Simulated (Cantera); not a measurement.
An adiabatic, constant-pressure homogeneous reactor starts with C₂H₄ : O₂ : N₂ = 1 : 5.66 : 67.9 (molar parts), equivalence ratio 0.53, at 1625 K and 3380 Torr. Integrator tolerance rtol = 1e-08.

Detailed kinetics in Cantera: GRI-Mech 3.0 (53 species, 325 reactions). GRI-Mech 3.0 was tuned for natural gas; its chemistry of ethylene as a main component is partial and can be far from experiment.

```
quantity                                                              before                                    after
---------------------------------  -----------------------------------------  ---------------------------------------
time of steepest temperature rise                                    12.9 µs                                  4.06 µs
temperature at 6.00 s                                                 2093 K                                   2095 K
equilibrium temperature                                               2093 K                                   2095 K
x(C₂H₄) at 6.00 s                      <1e-12 (gas-phase equilibrium <1e-12)    <1e-12 (gas-phase equilibrium <1e-12)
x(O₂) at 6.00 s                        0.0334 (gas-phase equilibrium 0.0334)    0.0334 (gas-phase equilibrium 0.0334)
x(O) at 6.00 s                     0.000115 (gas-phase equilibrium 0.000115)  5.39e-5 (gas-phase equilibrium 5.39e-5)
x(C₂H₆) at 6.00 s                      <1e-12 (gas-phase equilibrium <1e-12)    <1e-12 (gas-phase equilibrium <1e-12)
x(CH₂O) at 6.00 s                      <1e-12 (gas-phase equilibrium <1e-12)    <1e-12 (gas-phase equilibrium <1e-12)
x(N₂O) at 6.00 s                     5.35e-7 (gas-phase equilibrium 5.35e-7)  1.16e-6 (gas-phase equilibrium 1.16e-6)
```

Question: Name the change that produced these shifts.
A. constant volume in place of constant pressure
B. initial temperature 1625 to 1450 K
C. pressure from 3380 Torr to 15800 Torr
D. initial temperature 1625 to 1348 K

Answer: C, pressure from 3380 Torr to 15800 Torr
